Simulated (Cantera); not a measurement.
# Ti(OiPr)₄ + NH₃ + H₂ (titanium nitride, carbide and oxide coatings)

A closed system holds: 1 mol Ti(OiPr)₄, 6 mol NH₃, 110 mol H₂, held at 0.910 bar.

These are equilibrium values from Cantera (NASA tables, ideal gas, pure condensed phases), not measurements of a reactor. Candidate condensed phases: C, C₆H₆, C₇H₈, C₈H₁₈, H₂O, Ti, TiC, TiN, TiO, TiO₂, Ti₂O₃, Ti₃O₅, Ti₄O₇; 139 gas species. The feed counts by its element totals alone. TiN, TiC: taken at fixed stoichiometry. Condensed phases not in the tables: Magnéli phases beyond Ti₄O₇, solid solutions among these carbides, nitrides and lower oxides. Rates play no part.

At 1000 K the condensed part is C(graphite) + TiO₂(rutile). At 1200 K the condensed part is C(graphite) + Ti₄O₇(s). At 1400 K the condensed part is C(graphite) + TiN(s). From 1600 K to 2200 K the condensed part is C(graphite) + TiC(s).

```tsv
T (K)	log p H₂	log p CH₄	log p CO	log p N₂	log p H	n C(graphite)	n TiO₂(rutile)	n Ti₄O₇(s)	n TiN(s)	n TiC(s)
1000	-0.09	-1.20	-1.97	-1.67	-8.69	1.60	1.00	0	0	0
1200	-0.06	-1.93	-1.83	-1.70	-6.74	8.03	0	0.250	0	0
1400	-0.06	-2.49	-1.58	-1.79	-5.34	7.51	0	0	1.00	0
1600	-0.06	-2.92	-1.58	-1.71	-4.30	6.77	0	0	0	1.00
1800	-0.06	-3.24	-1.58	-1.72	-3.48	6.74	0	0	0	1.00
2000	-0.06	-3.50	-1.59	-1.73	-2.82	6.44	0	0	0	1.00
2200	-0.07	-3.72	-1.59	-1.76	-2.28	5.67	0	0	0	1.000
```
log p: log10 of the partial pressure in bar; n: condensed amount in mol.
